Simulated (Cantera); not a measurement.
What does this Cantera script print?

```python
import numpy as np
import cantera as ct

gas_names = """
    C CH CH2 CH3 CH4 C2 C2H C2H2,acetylene C2H2,vinylidene C2H3,vinyl C2H4 C2H5 C2H6 C3 C3H3,propargyl
    C3H4,allene C3H4,propyne C3H4,cyclo- C3H5,allyl C3H6,propylene C3H6,cyclo- C3H7,n-propyl
    C3H7,i-propyl C3H8 C4 C4H2 C4H4,1,3-cyclo- C4H6,butadiene C4H6,2-butyne C4H6,cyclo- C4H8,1-butene
    C4H8,cis2-buten C4H8,tr2-butene C4H8,isobutene C4H8,cyclo- C4H9,n-butyl C4H9,i-butyl C4H9,s-butyl
    C4H9,t-butyl C4H10,isobutane C4H10,n-butane C5 C5H6,1,3cyclo- C5H8,cyclo- C5H10,1-pentene
    C5H10,cyclo- C5H11,pentyl C5H11,t-pentyl C5H12,n-pentane C5H12,i-pentane CH3C(CH3)2CH3 C6H2
    C6H5,phenyl C6H6 C6H10,cyclo- C6H12,1-hexene C6H12,cyclo- C6H13,n-hexyl C7H7,benzyl C7H8
    C7H14,1-heptene C7H15,n-heptyl C7H16,n-heptane C8H8,styrene C8H10,ethylbenz C8H16,1-octene
    C8H17,n-octyl C8H18,isooctane C8H18,n-octane C9H19,n-nonyl C10H8,naphthale C10H21,n-decyl
    C12H9,o-bipheny C12H10,bipheny H H2 Si SiC SiC2 SiC4H12 SiH SiH2 SiH3 SiH4 Si2 Si2C Si3
""".split()
cond_names = """
    C(gr) C6H6(L) C7H8(L) C8H18(L),n-octa Si(cr) Si(L) SiC(b)
""".split()


def load(file, names, dense=False):
    # The tables refer to 1 bar. Condensed volumes are neglected.
    table = {s.name: s for s in ct.Species.list_from_file(file)}
    out = []
    for n in names:
        d = dict(table[n].input_data)
        d["thermo"] = dict(d["thermo"], **{"reference-pressure": 1e5})
        if dense:
            d["equation-of-state"] = {"model": "constant-volume", "density": "1e6 g/cm^3"}
        out.append(ct.Species.from_dict(d))
    return out


gas = ct.Solution(thermo="ideal-gas", species=load("nasa_gas.yaml", gas_names))
cond = {s.name: ct.Solution(thermo="fixed-stoichiometry", species=[s], name=s.name)
        for s in load("nasa_condensed.yaml", cond_names, dense=True)}
atoms = {
    'CH3SiH3': {'C': 1, 'H': 6, 'Si': 1},
    'CH4': {'C': 1, 'H': 4},
    'H2': {'H': 2},
}
top_T = {'C(gr)': 4500, 'SiC(b)': 3050}  # K; cautious upper limits of use, not melting points


def equilibrate(T, P, feed):
    n = {}
    for name, mol in feed.items():
        for a, k in atoms[name].items():
            n[a] = n.get(a, 0.0) + k * mol
    gas.TPX = T, P, n
    mass = sum(n.values()) * gas.mean_molecular_weight
    gas.equilibrate("TP")
    valid = [c for c in cond.values() if c.min_temp <= T <= top_T.get(c.name, c.max_temp)]
    mix = ct.Mixture([(gas, mass / gas.mean_molecular_weight)] + [(c, 0.0) for c in valid])
    mix.T, mix.P = T, P
    mix.equilibrate("TP", solver="vcs", rtol=1e-11, max_steps=5000)
    return mix


results = []
feed = {'CH3SiH3': 1, 'CH4': 0.068, 'H2': 300}  # mol
for P in [100, 320, 1000, 3200, 10000, 32000, 100000]:
    for T in [1123, 1223, 1323, 1423, 1523, 1623, 1723, 1823, 1923, 2023, 2123, 2223]:
        mix = equilibrate(T, P, feed)
        results.append((T, P, feed, dict(zip(mix.species_names, mix.species_moles))))

for T, P, feed, n in results:
    print(f"{T:7g} {P:10.4g}  " + (" + ".join(c for c in cond_names if n.get(c, 0) > 1e-12) or "gas only"))
```

Output:

```
   1123        100  C(gr) + SiC(b)
   1223        100  C(gr) + SiC(b)
   1323        100  C(gr) + SiC(b)
   1423        100  C(gr) + SiC(b)
   1523        100  C(gr) + SiC(b)
   1623        100  C(gr) + SiC(b)
   1723        100  C(gr) + SiC(b)
   1823        100  SiC(b)
   1923        100  C(gr) + SiC(b)
   2023        100  C(gr)
   2123        100  gas only
   2223        100  gas only
   1123        320  C(gr) + SiC(b)
   1223        320  C(gr) + SiC(b)
   1323        320  C(gr) + SiC(b)
   1423        320  C(gr) + SiC(b)
   1523        320  C(gr) + SiC(b)
   1623        320  C(gr) + SiC(b)
   1723        320  C(gr) + SiC(b)
   1823        320  SiC(b)
   1923        320  SiC(b)
   2023        320  SiC(b)
   2123        320  gas only
   2223        320  gas only
   1123       1000  SiC(b)
   1223       1000  C(gr) + SiC(b)
   1323       1000  C(gr) + SiC(b)
   1423       1000  C(gr) + SiC(b)
   1523       1000  C(gr) + SiC(b)
   1623       1000  C(gr) + SiC(b)
   1723       1000  C(gr) + SiC(b)
   1823       1000  SiC(b)
   1923       1000  SiC(b)
   2023       1000  SiC(b)
   2123       1000  SiC(b)
   2223       1000  gas only
   1123       3200  SiC(b)
   1223       3200  SiC(b)
   1323       3200  C(gr) + SiC(b)
   1423       3200  C(gr) + SiC(b)
   1523       3200  C(gr) + SiC(b)
   1623       3200  C(gr) + SiC(b)
   1723       3200  C(gr) + SiC(b)
   1823       3200  SiC(b)
   1923       3200  SiC(b)
   2023       3200  SiC(b)
   2123       3200  SiC(b)
   2223       3200  SiC(b)
   1123      1e+04  SiC(b)
   1223      1e+04  SiC(b)
   1323      1e+04  SiC(b)
   1423      1e+04  SiC(b)
   1523      1e+04  SiC(b)
   1623      1e+04  C(gr) + SiC(b)
   1723      1e+04  SiC(b)
   1823      1e+04  SiC(b)
   1923      1e+04  SiC(b)
   2023      1e+04  SiC(b)
   2123      1e+04  SiC(b)
   2223      1e+04  SiC(b)
   1123    3.2e+04  SiC(b)
   1223    3.2e+04  SiC(b)
   1323    3.2e+04  SiC(b)
   1423    3.2e+04  SiC(b)
   1523    3.2e+04  SiC(b)
   1623    3.2e+04  SiC(b)
   1723    3.2e+04  SiC(b)
   1823    3.2e+04  SiC(b)
   1923    3.2e+04  SiC(b)
   2023    3.2e+04  SiC(b)
   2123    3.2e+04  SiC(b)
   2223    3.2e+04  SiC(b)
   1123      1e+05  SiC(b)
   1223      1e+05  SiC(b)
   1323      1e+05  SiC(b)
   1423      1e+05  SiC(b)
   1523      1e+05  SiC(b)
   1623      1e+05  SiC(b)
   1723      1e+05  SiC(b)
   1823      1e+05  SiC(b)
   1923      1e+05  SiC(b)
   2023      1e+05  SiC(b)
   2123      1e+05  SiC(b)
   2223      1e+05  SiC(b)
```

Equilibrium computed with Cantera from the NASA thermochemical tables; the gas is ideal and each condensed phase is pure. The feed counts by its element totals alone.
